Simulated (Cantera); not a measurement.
Feed: 1 mol SiC, 0.3 mol CO₂, 1.3 mol N₂, at 0.0220 bar.

Method: chemical equilibrium by Gibbs-energy minimisation in Cantera with the NASA 1993 tables (ideal gas, pure condensed phases). Candidate condensed phases: C, Si, SiC, SiO₂, Si₂N₂O, Si₃N₄; 34 gas species. Mutual solubility and eutectic melting of coexisting phases are not modelled. Kinetics and transport are ignored.

Problem. Which condensed phases are stable at each of these points (T (°C)): 1302, 1352, 1402, 1452, 1502, 1552, 1602, 1652, 1702, 1752?

Solution. 
| T (°C) | condensed phases | Si condensed (%) |
|---|---|---|
| 1302 | C(graphite) + Si₂N₂O(s) | 100.0 |
| 1352 | SiC(s) + Si₂N₂O(s) | 99.8 |
| 1402 | SiC(s) + Si₂N₂O(s) | 99.3 |
| 1452 | SiC(s) + Si₂N₂O(s) | 97.8 |
| 1502 | SiC(s) + Si₂N₂O(s) | 93.7 |
| 1552 | SiC(s) | 85.0 |
| 1602 | SiC(s) | 85.0 |
| 1652 | SiC(s) | 85.0 |
| 1702 | SiC(s) | 85.0 |
| 1752 | SiC(s) | 84.9 |

At 1302 °C the condensed part is C(graphite) + Si₂N₂O(s). From 1352 °C to 1502 °C the condensed part is SiC(s) + Si₂N₂O(s). From 1552 °C to 1752 °C the condensed part is SiC(s).
